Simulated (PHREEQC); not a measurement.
Part of a PHREEQC output (ion-association model, phreeqc.dat) (species under 1e-09 mol/kgw left out):

```
Initial solution 1.

-----------------------------Solution composition------------------------------

	Elements           Molality       Moles

	Cl                3.236e-01   3.236e-01
	Fe(2)             1.600e-01   1.600e-01
	Na                3.600e-03   3.600e-03
	S(-2)             3.300e-02   3.300e-02

----------------------------Description of solution----------------------------

                                       pH  =   3.240      Charge balance
                                       pe  =   4.000
    Specific Conductance (µS/cm,   5°C)  = 15060
                        Density (g/cm³)  =   1.01822
                               Volume (L)  =   1.00334
                        Activity of water  =   0.991
                 Ionic strength (mol/kgw)  =   4.537e-01
                       Mass of water (kg)  =   1.000e+00
                 Total alkalinity (eq/kg)  =   1.113e-13
                       Temperature (°C)  =   5.00
                  Electrical balance (eq)  =   9.393e-10
 Percent error, 100*(Cat-|An|)/(Cat+|An|)  =   0.00
                               Iterations  =   9
                                  Total H  = 1.110784e+02
                                  Total O  = 5.550622e+01

----------------------------Distribution of species----------------------------

                                               Log       Log       Log    mole V
   Species          Molality    Activity  Molality  Activity     Gamma  cm³/mol

   H+              7.449e-04   5.756e-04    -3.128    -3.240    -0.112      0.00
   H2O             5.551e+01   9.914e-01     1.744    -0.004     0.000     18.02
Cl            3.236e-01
   Cl-             3.088e-01   2.051e-01    -0.510    -0.688    -0.178     17.50
   FeCl+           1.477e-02   1.091e-02    -1.831    -1.962    -0.132     (0)
Fe(2)         1.600e-01
   Fe+2            1.449e-01   3.852e-02    -0.839    -1.414    -0.575    -22.72
   FeCl+           1.477e-02   1.091e-02    -1.831    -1.962    -0.132     (0)
   Fe(HS)2         3.695e-04   4.101e-04    -3.432    -3.387     0.045     (0)
   Fe(HS)3-        2.090e-07   1.544e-07    -6.680    -6.811    -0.132     (0)
   FeOH+           6.096e-09   4.229e-09    -8.215    -8.374    -0.159     (0)
Na            3.600e-03
   Na+             3.600e-03   2.617e-03    -2.444    -2.582    -0.139     -1.98
S(-2)         3.300e-02
   H2S             3.226e-02   3.581e-02    -1.491    -1.446     0.045     37.05
   Fe(HS)2         3.695e-04   4.101e-04    -3.432    -3.387     0.045     (0)
   HS-             5.333e-06   3.456e-06    -5.273    -5.461    -0.188     19.59
   Fe(HS)3-        2.090e-07   1.544e-07    -6.680    -6.811    -0.132     (0)

------------------------------Saturation indices-------------------------------

  Phase               SI** log IAP   log K(278 K,   1 atm)

  FeS(ppt)          0.28     -3.64   -3.92  FeS
  H2(g)           -14.50    -17.54   -3.03  H2
  H2O(g)           -2.06     -0.00    2.06  H2O
  H2S(g)           -0.65     -8.70   -8.05  H2S
  Halite           -4.82     -3.27    1.55  NaCl
  Mackinawite       1.01     -3.64   -4.65  FeS
  O2(g)           -61.52    -64.23   -2.71  O2
  Pyrite           21.22      2.14  -19.07  FeS2
  Sulfur            7.65     13.03    5.38  S

**For a gas, SI = log10(fugacity). Fugacity = pressure * phi / 1 atm.
  For ideal gases, phi = 1.
```

### Question
What share of the Fe does its main species hold, and what mean charge does dissolved Fe carry?

### Answer
Fe+2 holds 91 % of the Fe; over all its species the charge per Fe is 1.90.

No solid was allowed to form. At this temperature some constants are extrapolated from 25 °C, and those without enthalpy data are left unchanged. Rows of some solids may be left out of the saturation table. The pe isn't typed and stays at its default of 4, so the indices of metals, sulfur and redox gases mean little. The printed conductance leaves out ions that have no diffusion coefficient in the database. Solids whose constants lack an enthalpy keep their 25 °C log K in the table.
